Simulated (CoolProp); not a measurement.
Vapour-liquid equilibrium of R125 (1) + CF3OCH3 (HFE-143m) (2) at 268.7 K; x and y are mole fractions of (1).

Values from CoolProp's multi-fluid Helmholtz-energy mixture model, Lemmon 2005 and Akasaka 2012; pair parameters Bell 2016.

```csv
x,bubble pressure (bar),y at the bubble point,dew pressure at overall composition x (bar),liquid density (mol/L)
0.05,2.340,0.107,2.254,11.80
0.2,2.831,0.368,2.493,11.73
0.35,3.353,0.560,2.789,11.64
0.5,3.897,0.704,3.169,11.55
0.65,4.457,0.816,3.673,11.45
0.8,5.029,0.905,4.368,11.34
0.95,5.613,0.978,5.376,11.21
```

No azeotrope shows between x = 0.05 and 0.95.

Pair parameters are fitted to limited data, so mixtures are less certain than the pure fluids.
